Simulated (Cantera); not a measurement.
A perfectly stirred reactor is fed with C2H6 : O2 : N2 = 1 : 2.33 : 8.77 (molar parts), at 0.987 atm; it is adiabatic with a 648 K inlet, and is followed from long to short residence time, starting on the burning branch (τ in s: 0.067, 0.035, 0.019, 0.01, 0.0053, 0.0028, 0.0015, 0.00079, 0.00042, 0.00022, 0.00012, 6.3e-05, 3.4e-05).

Computed with Cantera and GRI-Mech 3.0 (53 species, 325 reactions).

Task: What does this change do: inlet temperature 648 to 773 K?

Result: 
| quantity | before | after |
|---|---|---|
| blow-out, bracketed by the residence times tried | burning at 0.120 ms, out at 63.0 µs | burning at 0.120 ms, out at 63.0 µs |
| x(C2H6) at τ = 67.0 ms | 5.56e-7 | 3.57e-7 |
| x(O2) at τ = 67.0 ms | 7.73e-5 | 8.85e-5 |
| x(H2O) at τ = 67.0 ms | 0.148 | 0.149 |
| x(O) at τ = 67.0 ms | 3.20e-5 | 5.64e-5 |
| x(H) at τ = 67.0 ms | 0.00315 | 0.00389 |
| x(C2H6) at τ = 1.50 ms | 1.76e-5 | 1.19e-5 |
| x(O2) at τ = 1.50 ms | 0.00112 | 0.000977 |
| x(H2O) at τ = 1.50 ms | 0.146 | 0.146 |
| x(O) at τ = 1.50 ms | 0.000163 | 0.000264 |
| x(H) at τ = 1.50 ms | 0.00676 | 0.00834 |
